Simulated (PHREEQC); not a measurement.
PHREEQC input (ion-association model, phreeqc.dat):

```
SOLUTION 1
  temp 25
  units mmol/kgw
  pH 7 charge
  Cl 59
  Na 59
END
USE solution 1
INCREMENTAL_REACTIONS true
KINETICS 1
  Pyrite
    -m0 0.05
    -parms 1.4 0.67 0.5 -0.11
  -steps 300 175 279 436 700 1110 1750 2790 4360 7000 11100 17500 27900 43600 70000 111000
  -cvode true
EQUILIBRIUM_PHASES 1
  Goethite 0 0
  Halite 0 0
  O2(g) -0.68 10
SELECTED_OUTPUT 1
  -reset false
  -pH true
  -pe true
  -ionic_strength true
  -water true
  -kinetic_reactants Pyrite
  -totals Cl Fe Na S Fe(2) Fe(3) S(-2) S(6)
  -molalities H+ Na+ Fe+2 Cl- SO4-2 OH- O2 HSO4- S-2 HS-
    H2S NaOH NaSO4- FeOH+ Fe(OH)3- FeCl+ FeSO4 FeHSO4+ Fe(HS)2 Fe(HS)3-
    Fe+3 FeOH+2 Fe(OH)2+ Fe(OH)3 Fe(OH)4- Fe(OH)2 Fe2(OH)2+4 Fe3(OH)4+5 FeCl+2 FeCl2+
    FeCl3 FeSO4+ FeHSO4+2 Fe(SO4)2-
  -equilibrium_phases Goethite Halite
  -saturation_indices Pyrite
PRINT
  -reset false
END
```

Selected output (columns that matter, 9 of 16 rows; time (s) added in front):

```
time (s)	pH	mu	Fe	S	m_H+	m_Na+	m_SO4-2	m_OH-	m_NaSO4-	m_Fe+3	Goethite	si_Pyrite	k_Pyrite	dk_Pyrite
300	6.1622	0.059001	2.0749e-13	3.9718e-07	8.127e-07	0.059	3.5164e-07	1.834e-08	4.5533e-08	1.4594e-19	1.9859e-07	-249.87	0.05	-1.9859e-07
754	5.8037	0.059003	4.4085e-13	9.2367e-07	1.8553e-06	0.059	8.1772e-07	8.0335e-09	1.0588e-07	1.7363e-18	4.6184e-07	-247.7	0.05	-1.5904e-07
1890	5.4424	0.059006	9.8847e-13	2.1298e-06	4.2627e-06	0.059	1.8853e-06	3.4966e-09	2.4412e-07	2.1059e-17	1.0649e-06	-245.53	0.049999	-3.6524e-07
4750	5.0803	0.059014	2.2977e-12	4.9067e-06	9.813e-06	0.058999	4.3425e-06	1.5189e-09	5.6226e-07	2.5693e-16	2.4533e-06	-243.36	0.049998	-8.3472e-07
11900	4.7199	0.059031	5.5386e-12	1.1257e-05	2.2504e-05	0.058999	9.9575e-06	6.6236e-10	1.2891e-06	3.099e-15	5.6283e-06	-241.2	0.049994	-1.9022e-06
18900	4.5385	0.059047	8.8243e-12	1.7094e-05	3.4166e-05	0.058998	1.5115e-05	4.3629e-10	1.9566e-06	1.0846e-14	8.5472e-06	-240.11	0.049991	-2.9189e-06
47500	4.1777	0.059109	2.4059e-11	3.9268e-05	7.8416e-05	0.058996	3.4662e-05	1.9012e-10	4.4855e-06	1.3117e-13	1.9634e-05	-237.95	0.04998	-6.663e-06
119000	3.819	0.059248	7.6313e-11	8.9878e-05	0.00017912	0.05899	7.9028e-05	8.3255e-11	1.0219e-05	1.5645e-12	4.4939e-05	-235.8	0.049955	-1.5153e-05
300000	3.4594	0.059567	3.0607e-10	0.00020673	0.00041017	0.058977	0.00018018	3.6385e-11	2.3256e-05	1.8814e-11	0.00010336	-233.64	0.049897	-3.5188e-05
```
